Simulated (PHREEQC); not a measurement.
# Buffer: speciation

Make-up at 25 °C: 0.29 mol NaHSO4 and 0.35 mol K2HPO4 per kg of water. It is in equilibrium with CO2 at log p = -3.4 (atm). Otherwise closed; pH follows from the charge balance.

Computed with PHREEQC (ion-association model, phreeqc.dat).

Each row changes one thing in this solution. No solid was allowed to form.

```csv
case,pH,ionic strength (mol/kgw),K+ (mol/kgw),H2PO4- (mol/kgw),HPO4-2 (mol/kgw),KHPO4- (mol/kgw)
as made,5.83,1.06,0.598,0.290,0.0473,0.00837
temperature from 25 to 10 °C,5.87,1.08,0.611,0.290,0.0469,0.00872
0.015 mol/kgw CaSO4 added,5.81,1.08,0.595,0.284,0.0453,0.00793
diluted 10-fold with water,6.15,0.123,0.0660,0.0290,0.00564,0.000246
NaHSO4 left out,8.50,0.933,…,0.00382,0.288,0.0573
0.014 mol/kgw KCl added,5.82,1.07,0.611,0.290,0.0472,0.00850
K2HPO4 from 0.35 to 0.175 mol/kgw,2.08,0.721,0.295,0.103,2.70e-6,…
NaHSO4 from 0.29 to 0.058 mol/kgw,7.24,0.959,0.631,0.0582,0.241,0.0465
NaHSO4 from 0.29 to 0.319 mol/kgw,5.50,1.07,0.595,0.319,0.0244,0.00427
```

### Question
Some entries are withheld; supply them.

### Answer

- NaHSO4 left out, K+ (mol/kgw): 0.643
- K2HPO4 from 0.35 to 0.175 mol/kgw, KHPO4- (mol/kgw): 2.70e-7

The ionic strength passes 0.7 mol/kgw, the rough limit of the ion-association models, in as made; temperature from 25 to 10 °C; 0.015 mol/kgw CaSO4 added; NaHSO4 left out; 0.014 mol/kgw KCl added; K2HPO4 from 0.35 to 0.175 mol/kgw; NaHSO4 from 0.29 to 0.058 mol/kgw; NaHSO4 from 0.29 to 0.319 mol/kgw. Some of these states are supersaturated (in Hydroxyapatite, for instance). Constants without temperature data keep their 25 °C values here.
